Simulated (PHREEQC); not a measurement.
PHREEQC input (ion-association model, wateq4f.dat):

```
SOLUTION 1
  temp 20
  units mmol/kgw
  pH 7 charge
  S(6) 0.07
  Ca 0.07
  F 0.032
  Na 0.032
  Si 0.16
END
```

Output (species under 1e-12 mol/kgw left out):

```
Initial solution 1.

-----------------------------Solution composition------------------------------

	Elements           Molality       Moles

	Ca                7.000e-05   7.000e-05
	F                 3.200e-05   3.200e-05
	Na                3.200e-05   3.200e-05
	S(6)              7.000e-05   7.000e-05
	Si                1.600e-04   1.600e-04

----------------------------Description of solution----------------------------

                                       pH  =   6.798      Charge balance
                                       pe  =   4.000
                        Activity of water  =   1.000
                 Ionic strength (mol/kgw)  =   3.090e-04
                       Mass of water (kg)  =   1.000e+00
                 Total alkalinity (eq/kg)  =   2.246e-17
                       Temperature (°C)  =  20.00
                  Electrical balance (eq)  =  -5.198e-16
 Percent error, 100*(Cat-|An|)/(Cat+|An|)  =  -0.00
                               Iterations  =   3
                                  Total H  = 1.110131e+02
                                  Total O  = 5.550714e+01

----------------------------Distribution of species----------------------------

                                               Log       Log       Log    mole V
   Species          Molality    Activity  Molality  Activity     Gamma  cm³/mol

   H+              1.622e-07   1.591e-07    -6.790    -6.798    -0.008      0.00
   OH-             4.354e-08   4.268e-08    -7.361    -7.370    -0.009     (0)
   H2O             5.551e+01   1.000e+00     1.744    -0.000     0.000     18.05
Ca            7.000e-05
   Ca+2            6.921e-05   6.392e-05    -4.160    -4.194    -0.035     (0)
   CaSO4           7.773e-07   7.773e-07    -6.109    -6.109     0.000     (0)
   CaF+            1.581e-08   1.550e-08    -7.801    -7.810    -0.009     (0)
   CaOH+           6.802e-11   6.669e-11   -10.167   -10.176    -0.009     (0)
F             3.200e-05
   F-              3.198e-05   3.134e-05    -4.495    -4.504    -0.009     (0)
   CaF+            1.581e-08   1.550e-08    -7.801    -7.810    -0.009     (0)
   HF              6.839e-09   6.840e-09    -8.165    -8.165     0.000     (0)
   NaF             5.655e-10   5.655e-10    -9.248    -9.248     0.000     (0)
Na            3.200e-05
   Na+             3.199e-05   3.136e-05    -4.495    -4.504    -0.009     (0)
   NaSO4-          9.921e-09   9.726e-09    -8.003    -8.012    -0.009     (0)
   NaF             5.655e-10   5.655e-10    -9.248    -9.248     0.000     (0)
S(6)          7.000e-05
   SO4-2           6.921e-05   6.391e-05    -4.160    -4.194    -0.035     (0)
   CaSO4           7.773e-07   7.773e-07    -6.109    -6.109     0.000     (0)
   NaSO4-          9.921e-09   9.726e-09    -8.003    -8.012    -0.009     (0)
   HSO4-           9.062e-10   8.883e-10    -9.043    -9.051    -0.009     (0)
Si            1.600e-04
   H4SiO4          1.599e-04   1.599e-04    -3.796    -3.796     0.000     (0)
   H3SiO4-         1.263e-07   1.238e-07    -6.898    -6.907    -0.009     (0)

------------------------------Saturation indices-------------------------------

  Phase               SI** log IAP   log K(293 K,   1 atm)

  Chalcedony       -0.19     -3.80   -3.61  SiO2
  Cristobalite     -0.14     -3.80   -3.66  SiO2
  Fluorite         -2.54    -13.20  -10.66  CaF2
  Gypsum           -3.81     -8.39   -4.58  CaSO4:2H2O
  H2(g)           -21.60    -24.72   -3.13  H2
  H2O(g)           -1.64     -0.00    1.64  H2O
  Mirabilite      -11.85    -13.20   -1.35  Na2SO4:10H2O
  O2(g)           -41.72    -44.57   -2.85  O2
  Portlandite     -13.79      9.40   23.19  Ca(OH)2
  Quartz            0.26     -3.80   -4.06  SiO2
  Silicagel        -0.72     -3.80   -3.07  SiO2
  SiO2(a)          -1.04     -3.80   -2.75  SiO2
  Thenardite      -13.03    -13.20   -0.17  Na2SO4

**For a gas, SI = log10(fugacity). Fugacity = pressure * phi / 1 atm.
  For ideal gases, phi = 1.
```

This is a speciation only: nothing precipitates in the calculation. Examples of supersaturated solids here: Quartz (slow to form). Others may be too. SiF6-2 is the database's only silicon fluoride. Rows of some solids may be left out of the saturation table. The pe isn't typed and stays at its default of 4, so the indices of metals, sulfur and redox gases mean little.
